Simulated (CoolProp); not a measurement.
The numbers come from the reference Helmholtz-energy equation of state, Akasaka 2012 in CoolProp.

### Question
For CF3OCH3 (HFE-143m), give the phase and the density (kg/m³), cv (kJ/(kg K)), fugacity coefficient at 343.9 K and 9.11 bar.

### Answer
- 343.9 K and 9.11 bar: gas; density 37.2, cv 0.964, fugacity coefficient 0.873
